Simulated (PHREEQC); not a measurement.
0.16 g of hydrous ferric oxide (600 m²/g; 0.2 weak and 0.005 strong sites per Fe, Dzombak-Morel constants, diffuse double layer) in 1 kg of water with 0.001 mol/kgw of an inert sodium salt and 5.3e-06 mol/kgw CdCl2, 1.8e-05 mol/kgw Ag2SO4 and 3.7e-07 mol/kgw ZnCl2, at 25 °C; the pH is set by adding NaOH or the inert anion's acid. Oxygen is held at 0.21 atm. The system is closed to CO2. Precipitation was switched off in this run.

Base run: PHREEQC, ion-association model, wateq4f.dat. Each further column changes one thing. The table gives Ag sorbed (%).

| pH | base | no electrostatic term (-no_edl) | background salt from 0.001 to 0.0001 mol/kgw | oxide from 0.16 to 0.8 g/kgw | 0.0012 mol/kgw H3BO3 added |
|---|---|---|---|---|---|
| 4 | 0.1 | 0.0 | 0.1 | 0.5 | 0.1 |
| 4.67 | 0.5 | 0.0 | 0.5 | 2.6 | 0.5 |
| 5.33 | 2.2 | 0.0 | 2.3 | 10.6 | 2.2 |
| 6 | 7.1 | 0.6 | 7.3 | 30.6 | 7.1 |
| 6.67 | 12.3 | 4.4 | 12.4 | 57.0 | 12.3 |
| 7.33 | 15.7 | 12.8 | 15.8 | 79.0 | 15.7 |
| 8 | 26.1 | 26.0 | 26.4 | 92.4 | 26.1 |
| 8.67 | 49.7 | 45.9 | 50.1 | 97.9 | 49.6 |
| 9.33 | 78.2 | 60.1 | 78.6 | 99.5 | 78.0 |
| 10 | 93.9 | 65.0 | 94.0 | 99.9 | 93.8 |
| 10.67 | 98.5 | 65.5 | 98.6 | 100.0 | 98.5 |
| 11.33 | 99.6 | 62.6 | 99.6 | 100.0 | 99.5 |
| 12 | 99.6 | 48.0 | 99.6 | 100.0 | 99.6 |

In at least one series the solution becomes supersaturated in solids that the run did not let form, among them Cerargyrite.
